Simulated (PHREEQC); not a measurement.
PHREEQC input (ion-association model, phreeqc.dat):

```
SOLUTION 1
  temp 25
  units mol/kgw
  pH 7 charge
  Cl 0.0174
  Pb 0.0087
  Br 0.00058
  K 0.00058
  S(6) 0.0033
  Na 0.0066
  C(4) 1 CO2(g) -2
END
```

Output (species under 1e-10 mol/kgw left out):

```
Initial solution 1.

-----------------------------Solution composition------------------------------

	Elements           Molality       Moles

	Br                5.800e-04   5.800e-04
	C(4)              3.634e-04   3.634e-04  Equilibrium with CO2(g)
	Cl                1.740e-02   1.740e-02
	K                 5.800e-04   5.800e-04
	Na                6.600e-03   6.600e-03
	Pb                8.700e-03   8.700e-03
	S(6)              3.300e-03   3.300e-03

----------------------------Description of solution----------------------------

                                       pH  =   4.630      Charge balance
                                       pe  =   4.000
    Specific Conductance (µS/cm,  25°C)  = 2273
                        Density (g/cm³)  =   0.99974
                               Volume (L)  =   1.00323
                        Activity of water  =   0.999
                 Ionic strength (mol/kgw)  =   2.666e-02
                       Mass of water (kg)  =   1.000e+00
                 Total alkalinity (eq/kg)  =  -1.274e-15
                       Total CO2 (mol/kg)  =   3.634e-04
                       Temperature (°C)  =  25.00
                  Electrical balance (eq)  =  -6.592e-15
 Percent error, 100*(Cat-|An|)/(Cat+|An|)  =  -0.00
                               Iterations  =  11
                                  Total H  = 1.110125e+02
                                  Total O  = 5.552017e+01

----------------------------Distribution of species----------------------------

                                               Log       Log       Log    mole V
   Species          Molality    Activity  Molality  Activity     Gamma  cm³/mol

   H+              2.666e-05   2.343e-05    -4.574    -4.630    -0.056      0.00
   OH-             5.074e-10   4.318e-10    -9.295    -9.365    -0.070     -3.96
   H2O             5.551e+01   9.994e-01     1.744    -0.000     0.000     18.07
Br            5.800e-04
   Br-             4.975e-04   4.218e-04    -3.303    -3.375    -0.072     24.68
   PbBr+           8.246e-05   7.059e-05    -4.084    -4.151    -0.068     (0)
   PbBr2           1.384e-08   1.393e-08    -7.859    -7.856     0.003     (0)
C(4)          3.634e-04
   CO2             3.382e-04   3.403e-04    -3.471    -3.468     0.003     34.43
   PbHCO3+         1.703e-05   1.458e-05    -4.769    -4.836    -0.068     (0)
   HCO3-           7.490e-06   6.456e-06    -5.125    -5.190    -0.065     24.87
   PbCO3           6.344e-07   6.383e-07    -6.198    -6.195     0.003     (0)
   NaHCO3          2.035e-08   2.048e-08    -7.691    -7.689     0.003      1.80
   (CO2)2          2.112e-09   2.125e-09    -8.675    -8.673     0.003     68.87
Cl            1.740e-02
   Cl-             1.558e-02   1.328e-02    -1.807    -1.877    -0.069     18.20
   PbCl+           1.756e-03   1.503e-03    -2.755    -2.823    -0.068      8.04
   PbCl2           3.145e-05   3.165e-05    -4.502    -4.500     0.003     34.97
   PbCl3-          3.901e-07   3.339e-07    -6.409    -6.476    -0.068     66.08
   PbCl4-2         3.953e-09   2.123e-09    -8.403    -8.673    -0.270    101.84
K             5.800e-04
   K+              5.762e-04   4.908e-04    -3.239    -3.309    -0.070      9.12
   KSO4-           3.780e-06   3.258e-06    -5.423    -5.487    -0.065     34.23
Na            6.600e-03
   Na+             6.569e-03   5.641e-03    -2.183    -2.249    -0.066     -1.29
   NaSO4-          3.099e-05   2.671e-05    -4.509    -4.573    -0.065     14.89
   NaHCO3          2.035e-08   2.048e-08    -7.691    -7.689     0.003      1.80
Pb            8.700e-03
   Pb+2            5.293e-03   2.842e-03    -2.276    -2.546    -0.270    -15.16
   PbCl+           1.756e-03   1.503e-03    -2.755    -2.823    -0.068      8.04
   PbSO4           1.501e-03   1.510e-03    -2.824    -2.821     0.003     (0)
   PbBr+           8.246e-05   7.059e-05    -4.084    -4.151    -0.068     (0)
   PbCl2           3.145e-05   3.165e-05    -4.502    -4.500     0.003     34.97
   PbHCO3+         1.703e-05   1.458e-05    -4.769    -4.836    -0.068     (0)
   Pb(SO4)2-2      1.394e-05   7.487e-06    -4.856    -5.126    -0.270     (0)
   PbOH+           2.762e-06   2.364e-06    -5.559    -5.626    -0.068     (0)
   PbCO3           6.344e-07   6.383e-07    -6.198    -6.195     0.003     (0)
   Pb2OH+3         6.095e-07   1.504e-07    -6.215    -6.823    -0.608     (0)
   PbCl3-          3.901e-07   3.339e-07    -6.409    -6.476    -0.068     66.08
   PbBr2           1.384e-08   1.393e-08    -7.859    -7.856     0.003     (0)
   PbCl4-2         3.953e-09   2.123e-09    -8.403    -8.673    -0.270    101.84
S(6)          3.300e-03
   SO4-2           1.734e-03   9.447e-04    -2.761    -3.025    -0.264     15.01
   PbSO4           1.501e-03   1.510e-03    -2.824    -2.821     0.003     (0)
   NaSO4-          3.099e-05   2.671e-05    -4.509    -4.573    -0.065     14.89
   Pb(SO4)2-2      1.394e-05   7.487e-06    -4.856    -5.126    -0.270     (0)
   KSO4-           3.780e-06   3.258e-06    -5.423    -5.487    -0.065     34.23
   HSO4-           2.514e-06   2.152e-06    -5.600    -5.667    -0.068     40.40

------------------------------Saturation indices-------------------------------

  Phase               SI** log IAP   log K(298 K,   1 atm)

  Anglesite         2.22     -5.57   -7.79  PbSO4
  Cerussite        -0.30    -13.43  -13.13  PbCO3
  CO2(g)           -2.00     -3.47   -1.47  CO2	 Pressure   0.0 atm, phi 1.000
  H2(g)           -17.31    -20.41   -3.10  H2
  H2O(g)           -1.50     -0.00    1.50  H2O
  Halite           -5.70     -4.13    1.57  NaCl
  O2(g)           -48.67    -51.56   -2.89  O2
  Pb(OH)2          -1.44      6.71    8.15  Pb(OH)2
  Sylvite          -6.09     -5.19    0.90  KCl

**For a gas, SI = log10(fugacity). Fugacity = pressure * phi / 1 atm.
  For ideal gases, phi = 1.
```

No solid was allowed to form. Saturation is exceeded, for instance for Anglesite; the values hold only as long as no solid forms. Rows of some solids may be left out of the saturation table. The pe isn't typed and stays at its default of 4, so the indices of metals, sulfur and redox gases mean little. The printed conductance leaves out ions that have no diffusion coefficient in the database.
